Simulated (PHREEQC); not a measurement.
PHREEQC input (ion-association model, phreeqc.dat):

```
SOLUTION 1
  temp 25
  units mol/kgw
  pH 7 charge
  S(6) 0.26
  Na 0.52
  N(-3) 0.051
  B 0.04
  F 0.16
END
```

Output:

```
Initial solution 1.

-----------------------------Solution composition------------------------------

	Elements           Molality       Moles

	B                 4.000e-02   4.000e-02
	F                 1.600e-01   1.600e-01
	N(-3)             5.100e-02   5.100e-02
	Na                5.200e-01   5.200e-01
	S(6)              2.600e-01   2.600e-01

----------------------------Description of solution----------------------------

                                       pH  =   3.639      Charge balance
                                       pe  =   4.000
    Specific Conductance (µS/cm,  25°C)  = 31769
                        Density (g/cm³)  =   1.03262
                               Volume (L)  =   1.00867
                        Activity of water  =   0.986
                 Ionic strength (mol/kgw)  =   6.555e-01
                       Mass of water (kg)  =   1.000e+00
                 Total alkalinity (eq/kg)  =  -1.090e-01
                       Temperature (°C)  =  25.00
                  Electrical balance (eq)  =   2.442e-15
 Percent error, 100*(Cat-|An|)/(Cat+|An|)  =   0.00
                               Iterations  =   9
                                  Total H  = 1.112349e+02
                                  Total O  = 5.656093e+01

----------------------------Distribution of species----------------------------

                                               Log       Log       Log    mole V
   Species          Molality    Activity  Molality  Activity     Gamma  cm³/mol

   H+              3.037e-04   2.295e-04    -3.518    -3.639    -0.122      0.00
   OH-             7.120e-11   4.351e-11   -10.148   -10.361    -0.214     -2.66
   H2O             5.551e+01   9.864e-01     1.744    -0.006     0.000     18.07
B             4.000e-02
   BF4-            3.161e-02   2.354e-02    -1.500    -1.628    -0.128     (0)
   BF3OH-          4.197e-03   3.126e-03    -2.377    -2.505    -0.128     (0)
   H3BO3           2.116e-03   2.461e-03    -2.675    -2.609     0.066     39.23
   BF2(OH)2-       2.070e-03   1.542e-03    -2.684    -2.812    -0.128     (0)
   BF(OH)3-        1.045e-05   7.785e-06    -4.981    -5.109    -0.128     (0)
   H2BO3-          8.284e-09   6.171e-09    -8.082    -8.210    -0.128     (0)
F             1.600e-01
   BF4-            3.161e-02   2.354e-02    -1.500    -1.628    -0.128     (0)
   F-              1.300e-02   7.947e-03    -1.886    -2.100    -0.214     -0.58
   BF3OH-          4.197e-03   3.126e-03    -2.377    -2.505    -0.128     (0)
   HF              2.352e-03   2.735e-03    -2.629    -2.563     0.066     12.50
   BF2(OH)2-       2.070e-03   1.542e-03    -2.684    -2.812    -0.128     (0)
   NaF             1.252e-03   1.457e-03    -2.902    -2.837     0.066      7.26
   HF2-            1.120e-04   8.340e-05    -3.951    -4.079    -0.128     22.80
   BF(OH)3-        1.045e-05   7.785e-06    -4.981    -5.109    -0.128     (0)
H(0)          6.410e-19
   H2              3.205e-19   3.727e-19   -18.494   -18.429     0.066     28.61
N(-3)         5.100e-02
   NH4+            3.894e-02   2.200e-02    -1.410    -1.658    -0.248     18.44
   NH4SO4-         1.206e-02   8.982e-03    -1.919    -2.047    -0.128     39.92
   NH3             4.698e-08   5.464e-08    -7.328    -7.263     0.066     24.42
Na            5.200e-01
   Na+             4.440e-01   3.185e-01    -0.353    -0.497    -0.144     -0.52
   NaSO4-          7.474e-02   5.059e-02    -1.126    -1.296    -0.170     21.09
   NaF             1.252e-03   1.457e-03    -2.902    -2.837     0.066      7.26
   NaOH            1.192e-21   1.386e-21   -20.924   -20.858     0.066     (0)
O(0)          0.000e+00
   O2              0.000e+00   0.000e+00   -55.600   -55.535     0.066     30.40
S(6)          2.600e-01
   SO4-2           1.722e-01   3.169e-02    -0.764    -1.499    -0.735     17.45
   NaSO4-          7.474e-02   5.059e-02    -1.126    -1.296    -0.170     21.09
   NH4SO4-         1.206e-02   8.982e-03    -1.919    -2.047    -0.128     39.92
   HSO4-           9.492e-04   7.071e-04    -3.023    -3.151    -0.128     40.95

------------------------------Saturation indices-------------------------------

  Phase               SI** log IAP   log K(298 K,   1 atm)

  H2(g)           -15.33    -18.43   -3.10  H2
  H2O(g)           -1.51     -0.01    1.50  H2O
  NH3(g)           -9.06     -7.26    1.80  NH3
  O2(g)           -52.64    -55.53   -2.89  O2

**For a gas, SI = log10(fugacity). Fugacity = pressure * phi / 1 atm.
  For ideal gases, phi = 1.
```

This is a speciation only: nothing precipitates in the calculation. Real BF4- forms and hydrolyses slowly; the run takes it at equilibrium. Rows of some solids may be left out of the saturation table. The pe isn't typed and stays at its default of 4, so the indices of metals, sulfur and redox gases mean little. The printed conductance leaves out ions that have no diffusion coefficient in the database.
